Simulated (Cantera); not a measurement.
Charge: 1 mol Si, 20 mol NH3, 30 mol CO, at 13300 Pa.

Cantera equilibrium calculation (NASA polynomials, part measured and part estimated; ideal gas, pure solids and liquids). Candidate condensed phases: C, C6H6, C7H8, C8H18, H2O, Si, SiC, SiO2, Si2N2O, Si3N4; 151 gas species. Equilibrium is a limit: real reactors are often held back by kinetics, nucleation or transport. All values below are at 627 °C.

Base state: H2 0.434, CO 0.291, N2 0.163, CO2 0.0630, H2O 0.0409, CH4 0.00783, NH3 1.87e-5 (mole fractions); condensed: C(graphite) + SiO2(β-quartz).

Problem. What changes in the equilibrium state with this change: NH3 from 20 to 0.2 mol?

Solution. 
| species | before | after |
|---|---|---|
| CO | 0.291 | 0.659 |
| CO2 | 0.0630 | 0.323 |
| H2 | 0.434 | 0.0115 |
| N2 | 0.163 | 0.00467 |
| H2O | 0.0409 | 0.00246 |
| CH4 | 0.00783 | 5.53e-6 |
| NH3 | 1.87e-5 | 1.37e-8 |
| C(graphite), mol | 7.87 | 8.97 |
| SiO2(β-quartz), mol | 1.00 | 1.00 |
